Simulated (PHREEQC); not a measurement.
PHREEQC input (ion-association model, wateq4f.dat):

```
SOLUTION_MASTER_SPECIES
  An  An-  0  An  62.0  # stands for a non-complexing anion
SOLUTION_SPECIES
  An- = An-
    -log_k 0
    -gamma 3.0 0
PHASES
  Fix_H+
    H+ = H+
    -log_k 0
SOLUTION 1
  temp 25
  units mmol/kgw
  pH 7 charge
  S(6) 0.054
  Na 5.108
  Cl 0.03522
  Sr 0.017
  Cd 0.00061
  An 5
END
SELECTED_OUTPUT 1
  -reset false
  -pH true
  -pe true
  -ionic_strength true
  -water true
  -totals Cd Cl Na S Sr S(-2) S(6)
  -molalities Hfo_wOH Hfo_wOH2+ Hfo_wO- Hfo_sOH Hfo_sOH2+ Hfo_sO- Hfo_sOHSr+2 Hfo_wOSr+ Hfo_wOSrOH Hfo_wSO4-
    Hfo_wOHSO4-2 Hfo_sOCd+ Hfo_wOCd+
  -saturation_indices Celestite Cd(OH)2 CdOHCl Halite Mirabilite
USER_PUNCH 1
  -headings sigma psi
  10 PUNCH EDL("sigma", "Hfo"), EDL("psi", "Hfo")
PRINT
  -reset false
USE solution 1
SURFACE 1
  Hfo_wOH 0.000119101 600 0.053
  Hfo_sOH 2.97753e-06
EQUILIBRIUM_PHASES 1
  Fix_H+ -3 HAn 10
    -force_equality true
  O2(g) -0.68 10
END
# ... the last block is repeated for the other 12 points of pH, with NaOH or the acid as the point needs
```

Selected output (columns that matter, 13 of 13 rows; pH added in front):

```
pH	mu	Cd	Na	S	Sr	m_Hfo_wOH	m_Hfo_wOH2+	si_Celestite	si_Cd(OH)2	si_CdOHCl	si_Halite	si_Mirabilite	sigma	psi
3	0.0062559	6.1e-07	0.005108	5.772e-06	1.7e-05	8.6048e-07	7.0012e-05	-3.7006	-14.012	-11.372	-8.3999	-8.9642	0.071524	0.14077
3.67	0.0054069	6.1e-07	0.005108	6.893e-06	1.7e-05	3.3523e-06	6.8638e-05	-3.5818	-12.663	-10.69	-8.3953	-8.8494	0.061245	0.13658
4.33	0.00523	6.0992e-07	0.005108	1.1413e-05	1.7e-05	1.0125e-05	6.6354e-05	-3.3537	-11.341	-10.028	-8.3943	-8.622	0.049685	0.1268
5	0.0051971	6.0858e-07	0.005108	2.0242e-05	1.7e-05	2.5257e-05	5.9842e-05	-3.1033	-10.002	-9.3593	-8.3941	-8.3715	0.037896	0.11331
5.67	0.0051984	5.8988e-07	0.005108	3.2181e-05	1.6999e-05	5.016e-05	4.5865e-05	-2.9023	-8.6766	-8.7037	-8.3941	-8.1699	0.027931	0.098133
6.33	0.005206	4.4205e-07	0.005108	4.391e-05	1.6996e-05	7.5627e-05	2.8838e-05	-2.768	-7.4828	-8.1699	-8.3942	-8.035	0.019834	0.081559
7	0.0052109	1.1771e-07	0.005108	5.1819e-05	1.6975e-05	8.8979e-05	1.7663e-05	-2.6971	-6.7183	-8.0753	-8.3942	-7.9632	0.01192	0.058696
7.67	0.0052109	9.7628e-09	0.0051085	5.3828e-05	1.6714e-05	9.1274e-05	1.4115e-05	-2.6873	-6.4607	-8.4878	-8.3942	-7.9466	0.0043731	0.025476
8.33	0.0052128	1.3611e-09	0.0051153	5.3988e-05	1.5373e-05	9.1081e-05	1.1834e-05	-2.7224	-6.0013	-8.6883	-8.3936	-7.9441	-0.0015069	-0.0090936
9	0.0052204	4.682e-10	0.0051302	5.3999e-05	1.3283e-05	8.9073e-05	9.5611e-06	-2.7859	-5.1478	-8.5049	-8.3924	-7.9415	-0.0081378	-0.04382
9.67	0.0052548	9.2658e-11	0.0051867	5.4e-05	6.3269e-06	7.9745e-05	5.7682e-06	-3.1086	-4.6225	-8.6497	-8.3878	-7.9324	-0.016692	-0.073314
10.33	0.0054328	2.2569e-11	0.0053834	5.4e-05	8.8685e-07	6.9112e-05	3.3265e-06	-3.9661	-4.3674	-9.0551	-8.3727	-7.9031	-0.030815	-0.10189
11	0.0062949	1.5907e-11	0.006253	5.4e-05	7.3377e-08	6.0527e-05	1.999e-06	-5.0687	-4.1946	-9.5547	-8.3124	-7.788	-0.060213	-0.13185
```

The oxide is taken as insoluble; below pH 4 it would dissolve.
